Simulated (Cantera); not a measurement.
Predominance diagram of Mg at 1250 K against the partial pressures of O₂ and Cl₂ (log10, bar). Cantera with NASA thermochemical tables; ideal gases at 1 bar, condensed phases pure. Candidates: Mg(l), MgCl₂(l), MgO(s). Only these pure phases compete in this equilibrium. Not in the tables: oxide halides.

```
log p(Cl₂) \ log p(O₂)
        columns: -30, -28.4, -26.9, -25.4, -23.8, -22.2, -20.7, -19.2, -17.6, -16, -14.5, -13, -11.4, -9.8, -8.3, -6.8, -5.2, -3.6, -2.1, -0.6, 1
      0  A A A A A A A A A A A A A A A A A A A B B
   -1.9  A A A A A A A A A A A A A A A A A B B B B
   -3.7  A A A A A A A A A A A A A A A B B B B B B
   -5.6  A A A A A A A A A A A A B B B B B B B B B
   -7.4  A A A A A A A A A A B B B B B B B B B B B
   -9.3  A A A A A A A B B B B B B B B B B B B B B
  -11.1  A A A A A B B B B B B B B B B B B B B B B
    -13  A A A B B B B B B B B B B B B B B B B B B
  -14.9  B B B B B B B B B B B B B B B B B B B B B
  -16.7  B B B B B B B B B B B B B B B B B B B B B
  -18.6  B B B B B B B B B B B B B B B B B B B B B
  -20.4  B B B B B B B B B B B B B B B B B B B B B
  -22.3  B B B B B B B B B B B B B B B B B B B B B
  -24.1  B B B B B B B B B B B B B B B B B B B B B
    -26  B B B B B B B B B B B B B B B B B B B B B
```

A: MgCl₂(l); B: MgO(s).
